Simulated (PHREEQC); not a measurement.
PHREEQC input (ion-association model, phreeqc.dat):

```
SOLUTION 1
  temp 25
  units mol/kgw
  pH 7 charge
  S(6) 0.00669
  Cu(2) 0.0061
  Cl 3.3e-05
  Na 3.3e-05
END
```

Output:

```
Initial solution 1.

-----------------------------Solution composition------------------------------

	Elements           Molality       Moles

	Cl                3.300e-05   3.300e-05
	Cu(2)             6.100e-03   6.100e-03
	Na                3.300e-05   3.300e-05
	S(6)              6.690e-03   6.690e-03

----------------------------Description of solution----------------------------

                                       pH  =   3.087      Charge balance
                                       pe  =   4.000
    Specific Conductance (µS/cm,  25°C)  = 1368
                        Density (g/cm³)  =   0.99809
                               Volume (L)  =   1.00295
                        Activity of water  =   1.000
                 Ionic strength (mol/kgw)  =   1.940e-02
                       Mass of water (kg)  =   1.000e+00
                 Total alkalinity (eq/kg)  =  -1.180e-03
                       Temperature (°C)  =  25.00
                  Electrical balance (eq)  =   3.724e-15
 Percent error, 100*(Cat-|An|)/(Cat+|An|)  =   0.00
                               Iterations  =  11
                                  Total H  = 1.110136e+02
                                  Total O  = 5.553298e+01

----------------------------Distribution of species----------------------------

                                               Log       Log       Log    mole V
   Species          Molality    Activity  Molality  Activity     Gamma  cm³/mol

   H+              9.199e-04   8.193e-04    -3.036    -3.087    -0.050      0.00
   OH-             1.422e-11   1.235e-11   -10.847   -10.908    -0.061     -3.99
   H2O             5.551e+01   9.998e-01     1.744    -0.000     0.000     18.07
Cl            3.300e-05
   Cl-             3.276e-05   2.849e-05    -4.485    -4.545    -0.061     18.18
   CuCl+           2.388e-07   2.079e-07    -6.622    -6.682    -0.060      0.74
   CuCl2           3.168e-12   3.182e-12   -11.499   -11.497     0.002     31.02
   CuCl3-          3.694e-19   3.217e-19   -18.433   -18.493    -0.060     (0)
   CuCl4-2         7.825e-26   4.594e-26   -25.107   -25.338    -0.231     (0)
Cu(2)         6.100e-03
   Cu+2            4.530e-03   2.711e-03    -2.344    -2.567    -0.223    -26.30
   CuSO4           1.570e-03   1.577e-03    -2.804    -2.802     0.002     13.09
   CuCl+           2.388e-07   2.079e-07    -6.622    -6.682    -0.060      0.74
   CuOH+           3.799e-08   3.308e-08    -7.420    -7.480    -0.060     (0)
   Cu2(OH)2+2      8.277e-10   4.790e-10    -9.082    -9.320    -0.238     (0)
   Cu(OH)2         8.398e-11   8.435e-11   -10.076   -10.074     0.002     (0)
   CuCl2           3.168e-12   3.182e-12   -11.499   -11.497     0.002     31.02
   CuCl3-          3.694e-19   3.217e-19   -18.433   -18.493    -0.060     (0)
   Cu(OH)3-        7.112e-21   6.203e-21   -20.148   -20.207    -0.059     (0)
   CuCl4-2         7.825e-26   4.594e-26   -25.107   -25.338    -0.231     (0)
   Cu(OH)4-2       2.610e-30   1.510e-30   -29.583   -29.821    -0.238     (0)
H(0)          9.461e-18
   H2              4.731e-18   4.752e-18   -17.325   -17.323     0.002     28.61
Na            3.300e-05
   Na+             3.254e-05   2.845e-05    -4.488    -4.546    -0.058     -1.32
   NaSO4-          4.631e-07   4.061e-07    -6.334    -6.391    -0.057     14.68
   NaOH            3.499e-26   3.514e-26   -25.456   -25.454     0.002     (0)
O(0)          0.000e+00
   O2              0.000e+00   0.000e+00   -57.736   -57.734     0.002     30.40
S(6)          6.690e-03
   SO4-2           4.860e-03   2.848e-03    -2.313    -2.545    -0.232     14.92
   CuSO4           1.570e-03   1.577e-03    -2.804    -2.802     0.002     13.09
   HSO4-           2.601e-04   2.269e-04    -3.585    -3.644    -0.059     40.38
   NaSO4-          4.631e-07   4.061e-07    -6.334    -6.391    -0.057     14.68

------------------------------Saturation indices-------------------------------

  Phase               SI** log IAP   log K(298 K,   1 atm)

  H2(g)           -14.22    -17.32   -3.10  H2
  H2O(g)           -1.50     -0.00    1.50  H2O
  Halite          -10.66     -9.09    1.57  NaCl
  O2(g)           -54.84    -57.73   -2.89  O2

**For a gas, SI = log10(fugacity). Fugacity = pressure * phi / 1 atm.
  For ideal gases, phi = 1.
```

This is a speciation only: nothing precipitates in the calculation. Complexes and solids missing from the database can't appear. Rows of some solids may be left out of the saturation table. The pe isn't typed and stays at its default of 4, so the indices of metals, sulfur and redox gases mean little.
